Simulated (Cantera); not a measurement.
Charge: 1 mol SiCl₄, a varied amount of CH₄, 24 mol H₂, at 24000 Pa.

Method: chemical equilibrium by Gibbs-energy minimisation in Cantera with the NASA 1993 tables (ideal gas, pure condensed phases). Candidate condensed phases: C, C₆H₆, C₇H₈, C₈H₁₈, Si, SiC; 109 gas species. Mutual solubility and eutectic melting of coexisting phases are not modelled. The tables' values for SiCl₃ are old estimates. Rates play no part.

What condenses at these points (T in °C, n(CH₄) in mol): (1675, 0.072); (2175, 0.11); (1875, 0.17); (2175, 0.047); (2125, 0.031); (2025, 0.072); (2075, 0.072)?


| T (°C) | n(CH₄) in mol | condensed phases | Si condensed (%) |
|---|---|---|---|
| 1675 | 0.072 | Si + SiC | 26.5 |
| 2175 | 0.11 | SiC | 3.7 |
| 1875 | 0.17 | Si + SiC | 30.1 |
| 2175 | 0.047 | gas only | 0.0 |
| 2125 | 0.031 | Si | 2.7 |
| 2025 | 0.072 | Si + SiC | 21.6 |
| 2075 | 0.072 | Si + SiC | 13.9 |
